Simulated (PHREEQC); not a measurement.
Part of a PHREEQC output (ion-association model, wateq4f.dat) (species under 1e-09 mol/kgw left out):

```
Initial solution 1.

-----------------------------Solution composition------------------------------

	Elements           Molality       Moles

	Br                1.700e+00   1.700e+00
	Mn(2)             5.600e-04   5.600e-04
	S(6)              5.600e-04   5.600e-04

----------------------------Description of solution----------------------------

                                       pH  =  -0.091      Charge balance
                                       pe  =   4.000
                        Activity of water  =   0.942
                 Ionic strength (mol/kgw)  =   1.701e+00
                       Mass of water (kg)  =   1.000e+00
                 Total alkalinity (eq/kg)  =  -1.700e+00
                       Temperature (°C)  =  35.00
                  Electrical balance (eq)  =   2.742e-10
 Percent error, 100*(Cat-|An|)/(Cat+|An|)  =   0.00
                               Iterations  =  10
                                  Total H  = 1.127124e+02
                                  Total O  = 5.550846e+01

----------------------------Distribution of species----------------------------

                                               Log       Log       Log    mole V
   Species          Molality    Activity  Molality  Activity     Gamma  cm³/mol

   H+              1.699e+00   1.234e+00     0.230     0.091    -0.139      0.00
   H2O             5.551e+01   9.422e-01     1.744    -0.026     0.000     18.12
Br            1.700e+00
   Br-             1.700e+00   1.591e+00     0.230     0.202    -0.029     (0)
Mn(2)         5.600e-04
   Mn+2            5.600e-04   9.823e-05    -3.252    -4.008    -0.756     (0)
   MnSO4           3.007e-08   4.449e-08    -7.522    -7.352     0.170     (0)
S(6)          5.600e-04
   HSO4-           5.421e-04   3.188e-04    -3.266    -3.496    -0.231     (0)
   SO4-2           1.791e-05   2.118e-06    -4.747    -5.674    -0.927     (0)
   MnSO4           3.007e-08   4.449e-08    -7.522    -7.352     0.170     (0)

------------------------------Saturation indices-------------------------------

  Phase               SI** log IAP   log K(308 K,   1 atm)

  Birnessite      -40.03      3.57   43.60  MnO2
  H2(g)            -7.82    -11.01   -3.19  H2
  H2O(g)           -1.29     -0.03    1.26  H2O
  Hausmannite     -63.49     -4.86   58.64  Mn3O4
  Manganite       -25.67     -0.33   25.34  MnOOH
  MnSO4           -11.98     -9.68    2.30  MnSO4
  Nsutite         -38.99      3.57   42.56  MnO2
  O2(g)           -64.33    -67.29   -2.96  O2
  Pyrochroite     -19.44     -4.24   15.20  Mn(OH)2
  Pyrolusite      -36.26      3.57   39.83  MnO2

**For a gas, SI = log10(fugacity). Fugacity = pressure * phi / 1 atm.
  For ideal gases, phi = 1.
```

Question: What share of the S does its main species hold, and what mean charge does dissolved S carry?

Answer: HSO4- holds 97 % of the S; over all its species the charge per S is -1.03.

No solid was allowed to form. The ionic strength is past about 0.7 mol/kgw, beyond the range of this activity model, so the values are rough. Species that the database lacks are ignored. Rows of some solids may be left out of the saturation table. The pe isn't typed and stays at its default of 4, so the indices of metals, sulfur and redox gases mean little. Solids whose constants lack an enthalpy keep their 25 °C log K in the table.
